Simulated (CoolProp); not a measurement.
The fluid at 298.15 K and 0.0611 MPa expands adiabatically to 0.00941 MPa with isentropic efficiency 0.9. The same conditions are run with several fluids, on thermodynamics alone (safety and materials aside).

Computed with CoolProp (reference Helmholtz-energy equation of state of each fluid (n-perfluorobutane: Gao 2022; 1-butene: Lemmon 2005; R1234ze(E): Thol 2016)).

Task: Rank n-perfluorobutane, 1-butene, R1234ze(E) by work (kJ/kg), highest first.

Result: 1-butene (66.9), R1234ze(E) (33.5), n-perfluorobutane (16.7)

```json
[
 {"fluid": "n-perfluorobutane", "final temperature (K)": "277.8", "final density (kg/m³)": "0.974"},
 {"fluid": "1-butene", "final temperature (K)": "249.8", "final density (kg/m³)": "0.255"},
 {"fluid": "R1234ze(E)", "final temperature (K)": "257.4", "final density (kg/m³)": "0.503"}
]
```
